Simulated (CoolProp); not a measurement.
The fluid at 298.15 K and 0.573 MPa is throttled through a valve to 0.391 MPa with no heat exchange. The same conditions are run with several fluids, on thermodynamics alone (safety and materials aside).

The numbers come from the reference Helmholtz-energy equation of state of each fluid (nitrogen: Span 2000; R1123: Akasaka 2020; R143a: Lemmon and Jacobsen 2000; oxygen: Schmidt 1985; sulfur hexafluoride: Guder 2009) in CoolProp.

```tsv
fluid	temperature change (K)	final density (kg/m³)
nitrogen	-0.4	…
R1123	-2.5	…
R143a	…	…
oxygen	…	…
sulfur hexafluoride	-1.8	…
```

Question: What belongs in the gaps?

Answer: 
- nitrogen, final density (kg/m³): 4.43
- R1123, final density (kg/m³): 13.7
- R143a, temperature change (K): -3.6
- R143a, final density (kg/m³): 14.4
- oxygen, temperature change (K): -0.5
- oxygen, final density (kg/m³): 5.07
- sulfur hexafluoride, final density (kg/m³): 24.3
